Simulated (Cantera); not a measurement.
What does this Cantera script print?

```python
import numpy as np
import cantera as ct

gas_names = """
    C CH CH2 CH3 CH2OH CH3O CH4 CH3OH CN CO CO2 COOH C2 C2H CHCO,ketyl C2H2,acetylene C2H2,vinylidene
    CH2CO,ketene C2H3,vinyl CH3CN CH3CO,acetyl C2H4 C2H4O,ethylen CH3CHO,ethanal CH3COOH (HCOOH)2 C2H5
    C2H6 CH3OCH3 C2H5OH CCN CNC C2N2 C2O C3 C3H3,propargyl C3H4,allene C3H4,propyne C3H4,cyclo-
    C3H5,allyl C3H6,propylene C3H6,cyclo- C3H6O C3H7,n-propyl C3H7,i-propyl C3H8 C3H8O,1propanol
    C3H8O,2propanol C3O2 C4 C4H2 C4H4,1,3-cyclo- C4H6,butadiene C4H6,2-butyne C4H6,cyclo- C4H8,1-butene
    C4H8,cis2-buten C4H8,tr2-butene C4H8,isobutene C4H8,cyclo- (CH3COOH)2 C4H9,n-butyl C4H9,i-butyl
    C4H9,s-butyl C4H9,t-butyl C4H10,isobutane C4H10,n-butane C4N2 C5 C5H6,1,3cyclo- C5H8,cyclo-
    C5H10,1-pentene C5H10,cyclo- C5H11,pentyl C5H11,t-pentyl C5H12,n-pentane C5H12,i-pentane
    CH3C(CH3)2CH3 C6H2 C6H5,phenyl C6H5O,phenoxy C6H6 C6H5OH,phenol C6H10,cyclo- C6H12,1-hexene
    C6H12,cyclo- C6H13,n-hexyl C7H7,benzyl C7H8 C7H8O,cresol C7H14,1-heptene C7H15,n-heptyl
    C7H16,n-heptane C8H8,styrene C8H10,ethylbenz C8H16,1-octene C8H17,n-octyl C8H18,isooctane
    C8H18,n-octane C9H19,n-nonyl C10H8,naphthale C10H21,n-decyl C12H9,o-bipheny C12H10,bipheny H HCN HCO
    HCCN HNC HNCO HNO HNO2 HNO3 HO2 H2 HCHO,formaldehy HCOOH H2O H2O2 N NCO NH NH2 NH3 NH2OH NO NO2 NO3
    N2 N2H2 N2H4 N2O O OH O2 O3
""".split()
cond_names = """
    C(gr) C6H6(L) C7H8(L) C8H18(L),n-octa H2O(s) H2O(L)
""".split()


def load(file, names, dense=False):
    # The tables refer to 1 bar. Condensed volumes are neglected.
    table = {s.name: s for s in ct.Species.list_from_file(file)}
    out = []
    for n in names:
        d = dict(table[n].input_data)
        d["thermo"] = dict(d["thermo"], **{"reference-pressure": 1e5})
        if dense:
            d["equation-of-state"] = {"model": "constant-volume", "density": "1e6 g/cm^3"}
        out.append(ct.Species.from_dict(d))
    return out


gas = ct.Solution(thermo="ideal-gas", species=load("nasa_gas.yaml", gas_names))
cond = {s.name: ct.Solution(thermo="fixed-stoichiometry", species=[s], name=s.name)
        for s in load("nasa_condensed.yaml", cond_names, dense=True)}
atoms = {
    'C2H6': {'C': 2, 'H': 6},
    'O2': {'O': 2},
    'N2': {'N': 2},
}
top_T = {'C(gr)': 4500}  # K; cautious upper limits of use, not melting points


def equilibrate(T, P, feed):
    n = {}
    for name, mol in feed.items():
        for a, k in atoms[name].items():
            n[a] = n.get(a, 0.0) + k * mol
    gas.TPX = T, P, n
    mass = sum(n.values()) * gas.mean_molecular_weight
    gas.equilibrate("TP")
    valid = [c for c in cond.values() if c.min_temp <= T <= top_T.get(c.name, c.max_temp)]
    mix = ct.Mixture([(gas, mass / gas.mean_molecular_weight)] + [(c, 0.0) for c in valid])
    mix.T, mix.P = T, P
    mix.equilibrate("TP", solver="vcs", rtol=1e-11, max_steps=5000)
    return mix


results = []
feed = {'C2H6': 1, 'O2': 1.3, 'N2': 11}  # mol
T = 2625  # K
P = 133.322  # Pa
mix = equilibrate(T, P, feed)
results.append((T, P, feed, dict(zip(mix.species_names, mix.species_moles))))
print(gas.report(threshold=0.001))
for i in range(1, mix.n_phases):
    print(f"{mix.phase(i).name:16s} {mix.phase_moles(i):12.5e} mol")
```

Output:

```
       temperature   2625 K
          pressure   133.32 Pa
           density   0.00012488 kg/m^3
  mean mol. weight   20.443 kg/kmol
   phase of matter   gas

                          1 kg             1 kmol
                     ---------------   ---------------
          enthalpy        5.5605e+06        1.1368e+08  J
   internal energy        4.4929e+06         9.185e+07  J
           entropy             14691        3.0034e+05  J/K
    Gibbs function       -3.3005e+07       -6.7472e+08  J
 heat capacity c_p            1609.3             32899  J/K
 heat capacity c_v            1202.6             24585  J/K

                      mass frac. Y      mole frac. X     chem. pot. / RT
                     ---------------   ---------------   ---------------
                CO           0.14543           0.10614           -42.591
               CO2         0.0032363         0.0015034           -64.402
                 H          0.011407           0.23135           -15.115
                H2         0.0039039          0.039588            -30.23
               H2O         0.0032293         0.0036646           -52.042
                NO         0.0021107          0.001438            -39.33
                N2           0.81031           0.59133           -35.037
                 O          0.014995          0.019161           -21.811
                OH          0.004231         0.0050859           -36.926
     [ +127 minor]         0.0011408        0.00073938

C(gr)             0.00000e+00 mol
```

Equilibrium computed with Cantera from the NASA thermochemical tables; the gas is ideal and each condensed phase is pure.
